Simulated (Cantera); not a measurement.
Mixture: 7.06 % C₂H₄, 11.8 % O₂, 81.2 % N₂, at 0.740 atm, adiabatic and at constant volume. Ignition delay is the time to a rise of 400 K.

Cantera simulation using GRI-Mech 3.0 (53 species, 325 reactions); the numbers are that mechanism's predictions, not measurements. GRI-Mech 3.0 was tuned for natural gas; its chemistry of ethylene as a main component is partial and can be far from experiment.

Q: Predict: delay at 1123 K; delay at 1198 K; delay at 1273 K; delay at 1348 K; delay at 1423 K; delay at 1498 K; apparent activation energy between 1348 and 1498 K.

A: 
```
Item                                                    Value
--------------------------------------------------  ---------
delay at 1123 K                                       5.16 ms
delay at 1198 K                                      0.636 ms
delay at 1273 K                                      0.199 ms
delay at 1348 K                                      0.106 ms
delay at 1423 K                                       68.5 µs
delay at 1498 K                                       48.7 µs
apparent activation energy between 1348 and 1498 K  87 kJ/mol
```
